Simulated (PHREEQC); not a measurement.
0.5 mol of Quartz (SiO2) is brought to equilibrium with 1 kg of water, at 20 °C under several pressures of CO2. Oxygen is held at 0.21 atm. Only these solids could form: Quartz.

The numbers come from PHREEQC with the ion-association model, phreeqc.dat.

Question: Predict CO2 (mol/kgw) at log pCO2 (atm) = -4.5, -1.5, 0.

Answer: 
```json
[
 {"log pCO2 (atm)": "-4.5", "CO2 (mol/kgw)": "1.24e-6"},
 {"log pCO2 (atm)": "-1.5", "CO2 (mol/kgw)": "0.00124"},
 {"log pCO2 (atm)": "0", "CO2 (mol/kgw)": "0.0389"}
]
```
